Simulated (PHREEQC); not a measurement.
Part of a PHREEQC output (ion-association model, phreeqc.dat) (species under 1e-09 mol/kgw left out):

```
Initial solution 1.

-----------------------------Solution composition------------------------------

	Elements           Molality       Moles

	C(4)              2.800e-02   2.800e-02
	K                 2.800e-02   2.800e-02
	Na                1.480e-02   1.480e-02
	P                 7.400e-03   7.400e-03

----------------------------Description of solution----------------------------

                                       pH  =   8.322      Charge balance
                                       pe  =   4.000
    Specific Conductance (µS/cm,  25°C)  = 4058
                        Density (g/cm³)  =   0.99989
                               Volume (L)  =   1.00396
                        Activity of water  =   0.999
                 Ionic strength (mol/kgw)  =   4.965e-02
                       Mass of water (kg)  =   1.000e+00
                 Total alkalinity (eq/kg)  =   3.540e-02
                       Total CO2 (mol/kg)  =   2.800e-02
                       Temperature (°C)  =  25.00
                  Electrical balance (eq)  =  -8.637e-11
 Percent error, 100*(Cat-|An|)/(Cat+|An|)  =  -0.00
                               Iterations  =   7
                                  Total H  = 1.110474e+02
                                  Total O  = 5.561958e+01

----------------------------Distribution of species----------------------------

                                               Log       Log       Log    mole V
   Species          Molality    Activity  Molality  Activity     Gamma  cm³/mol

   OH-             2.613e-06   2.122e-06    -5.583    -5.673    -0.090     -3.87
   H+              5.578e-09   4.764e-09    -8.254    -8.322    -0.069      0.00
   H2O             5.551e+01   9.987e-01     1.744    -0.001     0.000     18.07
C(4)          2.800e-02
   HCO3-           2.708e-02   2.245e-02    -1.567    -1.649    -0.081     24.98
   CO3-2           4.680e-04   2.210e-04    -3.330    -3.656    -0.326     -4.53
   CO2             2.381e-04   2.408e-04    -3.623    -3.618     0.005     34.43
   NaHCO3          1.494e-04   1.511e-04    -3.826    -3.821     0.005      1.80
   NaCO3-          5.995e-05   4.925e-05    -4.222    -4.308    -0.085     -0.62
   (CO2)2          1.052e-09   1.064e-09    -8.978    -8.973     0.005     68.87
K             2.800e-02
   K+              2.783e-02   2.264e-02    -1.555    -1.645    -0.090      9.17
   KHPO4-          1.694e-04   1.404e-04    -3.771    -3.853    -0.081     38.35
Na            1.480e-02
   Na+             1.450e-02   1.197e-02    -1.839    -1.922    -0.083     -1.21
   NaHCO3          1.494e-04   1.511e-04    -3.826    -3.821     0.005      1.80
   NaHPO4-         8.953e-05   7.422e-05    -4.048    -4.129    -0.081     37.08
   NaCO3-          5.995e-05   4.925e-05    -4.222    -4.308    -0.085     -0.62
P             7.400e-03
   HPO4-2          6.845e-03   3.181e-03    -2.165    -2.497    -0.333      7.43
   H2PO4-          2.944e-04   2.441e-04    -3.531    -3.612    -0.081     33.44
   KHPO4-          1.694e-04   1.404e-04    -3.771    -3.853    -0.081     38.35
   NaHPO4-         8.953e-05   7.422e-05    -4.048    -4.129    -0.081     37.08
   PO4-3           1.861e-06   3.011e-07    -5.730    -6.521    -0.791    -21.67

------------------------------Saturation indices-------------------------------

  Phase               SI** log IAP   log K(298 K,   1 atm)

  CO2(g)           -2.15     -3.62   -1.47  CO2
  H2(g)           -24.69    -27.79   -3.10  H2
  H2O(g)           -1.50     -0.00    1.50  H2O
  O2(g)           -33.90    -36.79   -2.89  O2

**For a gas, SI = log10(fugacity). Fugacity = pressure * phi / 1 atm.
  For ideal gases, phi = 1.
```

Question: What share of the P does its main species hold, and what mean charge does dissolved P carry?

Answer: HPO4-2 holds 92 % of the P; over all its species the charge per P is -1.93.

This is a speciation only: nothing precipitates in the calculation. Rows of some solids may be left out of the saturation table. The pe isn't typed and stays at its default of 4, so the indices of metals, sulfur and redox gases mean little.
